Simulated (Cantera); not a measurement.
**Dilute partial oxidation**

A perfectly stirred reactor is fed with C₂H₆ : O₂ : N₂ = 0.009 : 0.033 : 1 (molar parts), at 1000000 Pa; it is held at 1400 K, and followed from long to short residence time.

Model: GRI-Mech 3.0 (53 species, 325 reactions), integrated in Cantera. The temperature is held fixed by assumption; the heat of reaction is taken as removed at once.

| τ (s) | x C₂H₆ | x O₂ | x HCO | x CH₄ | x CO₂ | x CH₂CO | x O |
|---|---|---|---|---|---|---|---|
| 3.3 | 1.90e-7 | 0.00146 | 3.77e-11 | 3.89e-8 | 0.0172 | 1.93e-7 | 3.16e-7 |
| 1.0 | 4.62e-7 | 0.00148 | 1.32e-10 | 8.81e-8 | 0.0171 | 4.41e-7 | 6.13e-7 |
| 0.33 | 1.04e-6 | 0.00154 | 4.41e-10 | 2.32e-7 | 0.0170 | 9.37e-7 | 1.16e-6 |
| 0.10 | 2.46e-6 | 0.00167 | 1.70e-9 | 8.72e-7 | 0.0169 | 2.05e-6 | 2.31e-6 |
| 0.032 | 5.77e-6 | 0.00195 | 6.26e-9 | 3.82e-6 | 0.0164 | 4.33e-6 | 4.25e-6 |
| 0.010 | 1.56e-5 | 0.00270 | 2.27e-8 | 1.87e-5 | 0.0153 | 1.05e-5 | 6.89e-6 |
| 0.0032 | 4.86e-5 | 0.00469 | 7.25e-8 | 7.80e-5 | 0.0124 | 3.09e-5 | 9.07e-6 |
| 0.0010 | 0.000170 | 0.00899 | 2.08e-7 | 0.000261 | 0.00708 | 0.000101 | 9.00e-6 |
x: mole fraction; the columns are a selection and need not sum to one.
